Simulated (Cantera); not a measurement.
Standard-state values (1 bar) from the NASA 1993 polynomials, evaluated with Cantera. Values are per mole of reaction as written; species without (g) are pure solids or liquids, kept so even where they would boil at 1 bar.

3 Si₂N₂O + O₃(g) → 6 Si(g) + 6 NO(g), with ΔH° = 5948.4 kJ and ΔS° = 1895.6 J/K at 300 K.

### Question
How far is the shortcut ΔG° ≈ ΔH°(300 K) − T·ΔS°(300 K) from the full temperature-dependent value at 623, 723, 823, 923, 1023, 1123, 1223, 1323 K?

### Answer
```csv
T (K),shortcut (kJ),full (kJ),difference (kJ),difference in log10 K
623,4767.4,4765.8,1.6,-0.14
723,4577.8,4577.3,0.5,-0.04
823,4388.3,4389.8,-1.6,0.10
923,4198.7,4203.2,-4.5,0.26
1023,4009.1,4017.5,-8.3,0.43
1123,3819.6,3832.5,-13.0,0.60
1223,3630.0,3648.3,-18.3,0.78
1323,3440.5,3464.9,-24.4,0.96
```
The shortcut ignores the heat-capacity change of the reaction.
